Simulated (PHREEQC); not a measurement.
0.59 mol of Quartz (SiO2) reacts with 1 kg of water at 10 °C by the database's rate law, with 25 m² per mol, salt factor 1. Oxygen is held at 0.21 atm. CO2 is held at log p = -0.5 (atm). No other solid was allowed to form.

Base run: PHREEQC, ion-association model, phreeqc.dat. Each further column changes one thing. The table gives dissolved Si (mol/kgw).

| time (s) | base | surface area ten times larger | temperature from 10 to 25 °C |
|---|---|---|---|
| 312500 | 1.37e-8 | 1.37e-7 | 9.36e-8 |
| 937500 | 4.11e-8 | 4.09e-7 | 2.80e-7 |
| 1880000 | 8.21e-8 | 8.15e-7 | 5.60e-7 |
| 2810000 | 1.23e-7 | 1.22e-6 | 8.39e-7 |
| 3440000 | 1.50e-7 | 1.49e-6 | 1.02e-6 |
| 4060000 | 1.78e-7 | 1.75e-6 | 1.21e-6 |
| 5000000 | 2.19e-7 | 2.15e-6 | 1.49e-6 |

Away from 25 °C the constants follow the database's enthalpies or fits; those with neither stay at their 25 °C values.
